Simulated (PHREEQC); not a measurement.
Hard or scaling water

Dissolve 0.0057 mol MgCl2 and 0.01 mol Na2SO4 per kg of water at 20 °C. Closed to the air; pH follows from the charge balance.

Equilibrium calculation in PHREEQC: ion-association model, wateq4f.dat.

### Question
Give the saturation index SI = log(IAP/K) of Epsomite (MgSO4:7H2O), Mirabilite (Na2SO4:10H2O), Brucite (Mg(OH)2), Halite (NaCl), before anything precipitates. Which could form?

### Answer
Epsomite -2.91; Mirabilite -4.62; Brucite -5.81; Halite -5.38. All of them are undersaturated.
